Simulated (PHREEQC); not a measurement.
PHREEQC input (ion-association model, wateq4f.dat):

```
SOLUTION 1
  temp 25
  units mmol/kgw
  pH 7 charge
  F 0.32
  Cl 1.8
  Al 0.6
END
```

Output (species under 1e-10 mol/kgw left out):

```
Initial solution 1.

-----------------------------Solution composition------------------------------

	Elements           Molality       Moles

	Al                6.000e-04   6.000e-04
	Cl                1.800e-03   1.800e-03
	F                 3.200e-04   3.200e-04

----------------------------Description of solution----------------------------

                                       pH  =   3.509      Charge balance
                                       pe  =   4.000
                        Activity of water  =   1.000
                 Ionic strength (mol/kgw)  =   2.962e-03
                       Mass of water (kg)  =   1.000e+00
                 Total alkalinity (eq/kg)  =  -3.200e-04
                       Temperature (°C)  =  25.00
                  Electrical balance (eq)  =   3.982e-14
 Percent error, 100*(Cat-|An|)/(Cat+|An|)  =   0.00
                               Iterations  =  10
                                  Total H  = 1.110128e+02
                                  Total O  = 5.550622e+01

----------------------------Distribution of species----------------------------

                                               Log       Log       Log    mole V
   Species          Molality    Activity  Molality  Activity     Gamma  cm³/mol

   H+              3.274e-04   3.098e-04    -3.485    -3.509    -0.024      0.00
   H2O             5.551e+01   1.000e+00     1.744    -0.000     0.000     18.07
Al            6.000e-04
   Al+3            2.887e-04   1.759e-04    -3.540    -3.755    -0.215     (0)
   AlF+2           2.882e-04   2.283e-04    -3.540    -3.641    -0.101     (0)
   AlF2+           1.574e-05   1.485e-05    -4.803    -4.828    -0.025     (0)
   AlOH+2          7.120e-06   5.639e-06    -5.148    -5.249    -0.101     (0)
   Al(OH)2+        1.512e-07   1.427e-07    -6.820    -6.846    -0.025     (0)
   AlF3            2.425e-08   2.426e-08    -7.615    -7.615     0.000     (0)
Cl            1.800e-03
   Cl-             1.800e-03   1.695e-03    -2.745    -2.771    -0.026     (0)
F             3.200e-04
   AlF+2           2.882e-04   2.283e-04    -3.540    -3.641    -0.101     (0)
   AlF2+           1.574e-05   1.485e-05    -4.803    -4.828    -0.025     (0)
   F-              1.378e-07   1.298e-07    -6.861    -6.887    -0.026     (0)
   HF              6.026e-08   6.031e-08    -7.220    -7.220     0.000     (0)
   AlF3            2.425e-08   2.426e-08    -7.615    -7.615     0.000     (0)

------------------------------Saturation indices-------------------------------

  Phase               SI** log IAP   log K(298 K,   1 atm)

  Al(OH)3(a)       -4.03      6.77   10.80  Al(OH)3
  Boehmite         -1.81      6.77    8.58  AlOOH
  Diaspore         -0.11      6.77    6.88  AlOOH
  Gibbsite         -1.34      6.77    8.11  Al(OH)3
  H2(g)           -15.02    -18.17   -3.15  H2
  H2O(g)           -1.51     -0.00    1.51  H2O
  O2(g)           -53.15    -56.04   -2.89  O2

**For a gas, SI = log10(fugacity). Fugacity = pressure * phi / 1 atm.
  For ideal gases, phi = 1.
```

No solid was allowed to form. Species that the database lacks are ignored. Fluoro complexes past AlF4- and FeF3 are missing from the database. Rows of some solids may be left out of the saturation table. The pe isn't typed and stays at its default of 4, so the indices of metals, sulfur and redox gases mean little.
